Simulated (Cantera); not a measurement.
An isothermal, constant-pressure homogeneous reactor starts with CH4 : H2O : H2 = 1.3 : 0.38 : 0.22 (molar parts), at 1250 K and 470000 Pa.

Model: GRI-Mech 3.0 (53 species, 325 reactions), integrated in Cantera. GRI-Mech 3.0 stops at C3 and has no aromatics, soot or wall deposition, so with more carbon than oxygen in the feed, carbon stays in small species such as C2H2 where larger ones or solid carbon would form.

x: mole fraction; the columns are a selection and need not sum to one.

```
t (s)     x CH4  x H2O   x H2     x CH2     x HCO   x CH2CO  x H2O2
--------  -----  -----  -----  --------  --------  --------  ------
1.00e-6   0.684  0.200  0.116    <1e-12    <1e-12    <1e-12  <1e-12
7.17e-6   0.684  0.200  0.116    <1e-12    <1e-12    <1e-12  <1e-12
5.14e-5   0.684  0.200  0.116    <1e-12    <1e-12    <1e-12  <1e-12
0.000368  0.684  0.200  0.116    <1e-12    <1e-12    <1e-12  <1e-12
0.00264   0.684  0.200  0.116    <1e-12    <1e-12    <1e-12  <1e-12
0.0189    0.684  0.200  0.116    <1e-12    <1e-12    <1e-12  <1e-12
0.136     0.684  0.200  0.116    <1e-12    <1e-12  2.15e-11  <1e-12
0.973     0.679  0.200  0.119    <1e-12    <1e-12       [?]  <1e-12
6.97      0.650  0.197  0.140    <1e-12    <1e-12       [?]  <1e-12
50.0      0.590  0.192  0.184  2.11e-12  1.48e-12       [?]  <1e-12
```

Fill in the missing entries.


- 0.973, x CH2CO: 1.08e-8
- 6.97, x CH2CO: 2.16e-7
- 50.0, x CH2CO: 5.26e-7
